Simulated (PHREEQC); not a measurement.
PHREEQC input (ion-association model, phreeqc.dat):

```
SOLUTION 1
  temp 20
  units mmol/kgw
  pH 7 charge
  Br 7.2
  K 7.2
END
```

Output (species under 1e-10 mol/kgw left out):

```
Initial solution 1.

-----------------------------Solution composition------------------------------

	Elements           Molality       Moles

	Br                7.200e-03   7.200e-03
	K                 7.200e-03   7.200e-03

----------------------------Description of solution----------------------------

                                       pH  =   7.080      Charge balance
                                       pe  =   4.000
    Specific Conductance (µS/cm,  20°C)  = 897
                        Density (g/cm³)  =   0.99882
                               Volume (L)  =   1.00204
                        Activity of water  =   1.000
                 Ionic strength (mol/kgw)  =   7.200e-03
                       Mass of water (kg)  =   1.000e+00
                 Total alkalinity (eq/kg)  =   3.170e-19
                       Temperature (°C)  =  20.00
                  Electrical balance (eq)  =  -3.985e-13
 Percent error, 100*(Cat-|An|)/(Cat+|An|)  =  -0.00
                               Iterations  =   3
                                  Total H  = 1.110124e+02
                                  Total O  = 5.550622e+01

----------------------------Distribution of species----------------------------

                                               Log       Log       Log    mole V
   Species          Molality    Activity  Molality  Activity     Gamma  cm³/mol

   OH-             9.003e-08   8.227e-08    -7.046    -7.085    -0.039     -4.27
   H+              9.003e-08   8.318e-08    -7.046    -7.080    -0.034      0.00
   H2O             5.551e+01   9.998e-01     1.744    -0.000     0.000     18.05
Br            7.200e-03
   Br-             7.200e-03   6.572e-03    -2.143    -2.182    -0.040     24.35
K             7.200e-03
   K+              7.200e-03   6.582e-03    -2.143    -2.182    -0.039      8.88

------------------------------Saturation indices-------------------------------

  Phase               SI** log IAP   log K(293 K,   1 atm)

  H2(g)           -22.20    -25.29   -3.09  H2
  H2O(g)           -1.63     -0.00    1.63  H2O
  O2(g)           -40.59    -43.45   -2.85  O2

**For a gas, SI = log10(fugacity). Fugacity = pressure * phi / 1 atm.
  For ideal gases, phi = 1.
```

No solid was allowed to form. Rows of some solids may be left out of the saturation table. The pe isn't typed and stays at its default of 4, so the indices of metals, sulfur and redox gases mean little.
